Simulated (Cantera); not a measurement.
Source: NASA polynomial tables (part measured, part estimated), evaluated in Cantera. Values are per mole of reaction as written; species without (g) are pure solids or liquids, kept so even where they would boil at 1 bar. NbO: taken at fixed stoichiometry.

3 NbO + O3(g) → 3 NbO2

```tsv
T (K)	ΔH° (kJ)	ΔS° (J/K)	ΔG° (kJ)	log10 K	condensed phases
1750	[?]	[?]	[?]	[?]	NbO(s), NbO2(s)
1900	[?]	[?]	[?]	[?]	NbO(s), NbO2(s)
2050	-1211.9	-154.1	-895.9	22.83	NbO(s), NbO2(s)
2200	[?]	[?]	[?]	[?]	NbO(s), NbO2(l)
2350	[?]	[?]	[?]	[?]	NbO(l), NbO2(l)
2500	-1186.9	-141.0	-834.5	17.44	NbO(l), NbO2(l)
2650	-1185.1	-140.3	-813.4	16.03	NbO(l), NbO2(l)
```

Fill in the missing entries.


- 1750, ΔH° (kJ): -1213.0
- 1750, ΔS° (J/K): -154.7
- 1750, ΔG° (kJ): -942.2
- 1750, log10 K: 28.12
- 1900, ΔH° (kJ): -1211.9
- 1900, ΔS° (J/K): -154.1
- 1900, ΔG° (kJ): -919.0
- 1900, log10 K: 25.27
- 2200, ΔH° (kJ): -936.1
- 2200, ΔS° (J/K): -27.3
- 2200, ΔG° (kJ): -876.0
- 2200, log10 K: 20.80
- 2350, ΔH° (kJ): -1189.3
- 2350, ΔS° (J/K): -141.9
- 2350, ΔG° (kJ): -855.7
- 2350, log10 K: 19.02
